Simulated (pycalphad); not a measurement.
An equivalent pycalphad script:

```python
from pycalphad import Database, equilibrium, calculate, variables as v
import numpy as np
db = Database('COST507.tdb')
comps = ['ZR', 'SI', 'VA']
phases = ['BCC_A2', 'DIAMOND_A4', 'HCP_A3', 'LIQUID', 'OMEGA', 'SI2ZR', 'SI2ZR3', 'SI3ZR5', 'SI4ZR5', 'SIZR', 'SIZR2', 'SIZR3']
eq = equilibrium(db, comps, phases, {v.X('SI'): 0.318, v.T: np.arange(2800, 499, -40), v.P: 101325, v.N: 1}, output=['HM', 'SM'])
```

All values are pycalphad results on the COST 507 light-alloy database (1999) (1 atm), not direct measurements. The data set is of 1999 and partly superseded. Amounts are mole fractions of atoms. Diffusion is slow at the low end, where real alloys seldom reach equilibrium.

Results at three of the temperatures:

```
T = 2120.00 K, P = 101325 Pa, N = 1 mol of atoms
G = -192918 J/mol, H = -17955 J/mol, S = 82.53 J/(mol K)  (SER reference)
chemical potentials (J/mol): Zr -164037, Si -254857
phase             fraction      x(Zr)      x(Si)
SIZR2               0.9078     0.6667     0.3333
LIQUID              0.0922     0.8330     0.1670
```

```
T = 1640.00 K, P = 101325 Pa, N = 1 mol of atoms
G = -155760 J/mol, H = -36619 J/mol, S = 72.65 J/(mol K)  (SER reference)
chemical potentials (J/mol): Zr -110177, Si -253517
phase             fraction      x(Zr)      x(Si)
SIZR2               0.8160     0.6667     0.3333
SIZR3               0.1840     0.7500     0.2500
```

```
T = 1560.00 K, P = 101325 Pa, N = 1 mol of atoms
G = -150009 J/mol, H = -39098 J/mol, S = 71.10 J/(mol K)  (SER reference)
chemical potentials (J/mol): Zr -102793, Si -251273
phase             fraction      x(Zr)      x(Si)
SIZR2               0.8160     0.6667     0.3333
SIZR3               0.1840     0.7500     0.2500
```

Changes of the phase set, refined by bisection:

```json
[
 {"T (K)": "2451.1", "phases above": "LIQUID", "phases below": "LIQUID + SI3ZR5"},
 {"T (K)": "2200.2", "phases above": "LIQUID + SI3ZR5", "phases below": "LIQUID + SIZR2"},
 {"T (K)": "1927.5", "phases above": "LIQUID + SIZR2", "phases below": "SIZR2 + SIZR3"}
]
```

Database names, with the compositions (at.%) that they take in these runs: SI3ZR5: Zr 62 Si 38; SIZR2: Zr 67 Si 33; SIZR3: Zr 75 Si 25.
